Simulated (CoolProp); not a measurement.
A single-stage vapour-compression cycle with the fluid: evaporating at 306.15 K (dew point), condensing at 370.15 K (bubble point), superheat 10 K, subcooling 2 K, compressor efficiency 0.9, no pressure losses. The same conditions are run with several fluids, on thermodynamics alone (safety and materials aside).

Values from CoolProp's reference Helmholtz-energy equation of state of each fluid (R113: Marx 1992; cis-2-butene: Lemmon 2005; benzene: Thol 2012; diethyl ether: Thol 2014; R141b: Lemmon 2006; vinyl chloride: Thol 2022).

```
fluid           cooling COP  pressure ratio  discharge temperature (K)  refrigerating effect (kJ/kg)  volumetric capacity (kJ/m³)
--------------  -----------  --------------  -------------------------  ----------------------------  ---------------------------
R113                   3.24            6.69                      370.2                          96.1                          427
cis-2-butene           3.15            4.87                      381.0                           247                         1550
benzene                3.61            9.14                      390.4                           324                          176
diethyl ether          3.13            6.35                      370.2                           222                          628
R141b                  3.39            6.04                      381.2                           155                          747
vinyl chloride         3.25            4.38                      406.2                           222                         2850
```

The compression ends wet for: R113; diethyl ether.
